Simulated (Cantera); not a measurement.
Mixture: CH₃OH : O₂ : N₂ = 1 : 1.81 : 6.8 (molar parts), at 200000 Pa, adiabatic and at constant pressure. Ignition delay is the time to a rise of 400 K.

Detailed kinetics in Cantera: GRI-Mech 3.0 (53 species, 325 reactions). GRI-Mech 3.0 was tuned for natural gas; its chemistry of methanol as a main component is partial and can be far from experiment.

**Question.** At T0 = 1425 K, what is the delay, and which 6 reactions control it most (d ln τ / d ln k, from doubling and halving each rate constant)?

**Answer.** The delay is 0.268 ms.
```csv
reaction,d ln τ / d ln k,faster rate
2 OH (+M) <=> H2O2 (+M),-0.27,shortens it
CH2O + HO2 <=> H2O2 + HCO,-0.24,shortens it
CH3 + OH (+M) <=> CH3OH (+M),-0.19,shortens it
CH2(S) + H2O (+M) <=> CH3OH (+M),-0.15,shortens it
H + O2 <=> O + OH,-0.13,shortens it
CH3OH + OH <=> CH3O + H2O,-0.11,shortens it
```
